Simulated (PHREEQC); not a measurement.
# Geothermal or formation water: speciation

Synthetic water in mg/kgw, 90 °C, pH 7.37: Na 4650; K 62.4; Ca 302; Mg 103; Cl 5880; S(6) as SO4 2670; Alkalinity as HCO3 14.6; Ba 2.75.

Valence states are taken as typed.

Equilibrium calculation in PHREEQC: Pitzer model, pitzer.dat.

**Question.** Give the saturation index SI = log(IAP/K) of Gypsum (CaSO4:2H2O), Halite (NaCl), before anything precipitates. Which could form?

**Answer.** Gypsum -0.40; Halite -3.41. All of them are undersaturated. (pH 7.37.)

At this temperature some constants are extrapolated from 25 °C, and those without enthalpy data are left unchanged.
